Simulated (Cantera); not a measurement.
Standard-state values (1 bar) from the NASA 1993 polynomials, evaluated with Cantera. Values are per mole of reaction as written; species without (g) are pure solids or liquids, kept so even where they would boil at 1 bar.

Question: Between 300 and 900 K, where is each reaction favourable under standard conditions?
- 2 H(g) + HgO = Hg(g) + H2O(g)

Answer: 
- 2 H(g) + HgO = Hg(g) + H2O(g): ΔG° is -545 kJ at 300 K and -569 kJ at 900 K; it stays negative (K > 1). ΔH° is -548 kJ and ΔS° 23 J/K at 900 K.
